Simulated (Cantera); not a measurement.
Reactions in the system H-N-O-Si

Standard-state values (1 bar) from the NASA 1993 polynomials, evaluated with Cantera. Values are per mole of reaction as written; species without (g) are pure solids or liquids, kept so even where they would boil at 1 bar.

2 Si2N2O + 10 H2(g) ⇌ 4 SiH2(g) + O2(g) + 4 NH3(g)

| T (K) | ΔH° (kJ) | ΔS° (J/K) | ΔG° (kJ) | log10 K |
|---|---|---|---|---|
| 700 | 2647.5 | 309.9 | 2430.6 | -181.37 |
| 800 | 2639.9 | 299.7 | 2400.1 | -156.71 |
| 900 | 2633.6 | 292.3 | 2370.5 | -137.58 |
| 1000 | 2628.0 | 286.4 | 2341.6 | -122.31 |
| 1100 | 2622.9 | 281.5 | 2313.2 | -109.84 |

3 Si3N4 + 7 O3(g) ⇌ 12 NO(g) + 9 SiO(g)

```
T (K)  ΔH° (kJ)  ΔS° (J/K)  ΔG° (kJ)  log10 K
-----  --------  ---------  --------  -------
700      1420.7     2403.5    -261.7    19.53
800      1410.9     2390.3    -501.4    32.74
900      1399.4     2376.8    -739.7    42.93
1000     1386.4     2363.2    -976.7    51.02
1100     1372.4     2349.8   -1212.4    57.57
```
